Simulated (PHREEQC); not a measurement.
Predominance of Cu at 25 °C: total Cu 0.0001 mol/kgw, Cl 0.00018, in an inert sodium salt; pH is set by adding NaOH or an inert acid, and the ionic strength runs from 0.0019 to 0.14 mol/kgw over the map. No CO2 enters from the air. The second axis is pe, inside the stability field of water, with full redox equilibrium. Only these solids could form: Tenorite, Atacamite, CuMetal, Cuprite, Nantokite.  Each point names the form that holds most of the Cu.

Model: ion-association model, wateq4f.dat, run in PHREEQC.

### Question
Which form predominates at each of these points? (1) pH 13, pe -4 (Eh -0.24 V); (2) pH 8, pe -2 (Eh -0.12 V); (3) pH 2, pe 5 (Eh 0.30 V); (4) pH 12, pe -3 (Eh -0.18 V); (5) pH 13, pe 7 (Eh 0.41 V); (6) pH 1, pe 16 (Eh 0.95 V); (7) pH 9, pe -5 (Eh -0.30 V).

### Answer
(1) Cuprite (solid); (2) CuMetal (solid); (3) Cu+2; (4) Cuprite (solid); (5) Tenorite (solid); (6) Cu+2; (7) CuMetal (solid).

Phases and species missing from the database can't appear, and slow reactions may keep a real system off this map.  Bromine and chlorine redox is not in the database.
